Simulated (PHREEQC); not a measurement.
Predominance of Mn at 25 °C: total Mn 0.001 mol/kgw, in an inert sodium salt; pH is set by adding NaOH or an inert acid, and the ionic strength runs from 0.0060 to 0.14 mol/kgw over the map. No CO2 enters from the air. The second axis is pe, inside the stability field of water, with full redox equilibrium. Only these solids could form: Pyrochroite, Pyrolusite, Manganite, Hausmannite, Bixbyite.  Each point names the form that holds most of the Mn.

Model: ion-association model, wateq4f.dat, run in PHREEQC.

Question: At pe = 8, how does the predominant form change with pH (grid from 1 to 12, step 1)?

Answer: Mn+2 at pH 1 to 6; Bixbyite (solid) at pH 7 to 8; Pyrolusite (solid) at pH 9 to 12.

Question: At pe = 14, how does the predominant form change with pH (grid from 1 to 6, step 1)?

Answer: Mn+2 at pH 1 to 4; Pyrolusite (solid) at pH 5 to 6.

Phases and species missing from the database can't appear, and slow reactions may keep a real system off this map.
